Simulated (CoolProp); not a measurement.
A single-stage vapour-compression cycle with R1123: evaporating at 215.15 K (dew point), condensing at 240.15 K (bubble point), superheat 5 K, subcooling 2 K, compressor efficiency 0.7, no pressure losses. Each further row changes one setting.

Computed with CoolProp (reference Helmholtz-energy equation of state, Akasaka 2020).

| case | cooling COP | pressure ratio | discharge temperature (K) | refrigerating effect (kJ/kg) | volumetric capacity (kJ/m³) |
|---|---|---|---|---|---|
| as stated | 5.45 | 3.00 | 271.8 | 197 | 1090 |
| evaporating temperature 220.15 K | 7.11 | 2.35 | 265.7 | 199 | 1390 |
| condensing temperature 235.15 K | 6.96 | 2.46 | 262.4 | 203 | 1130 |
| subcooling 7 K | 5.63 | 3.00 | 271.8 | 203 | 1130 |
| superheat 15 K | 5.38 | 3.00 | 282.5 | 204 | 1080 |
| compressor efficiency 0.6 | 4.67 | 3.00 | 278.9 | 197 | 1090 |
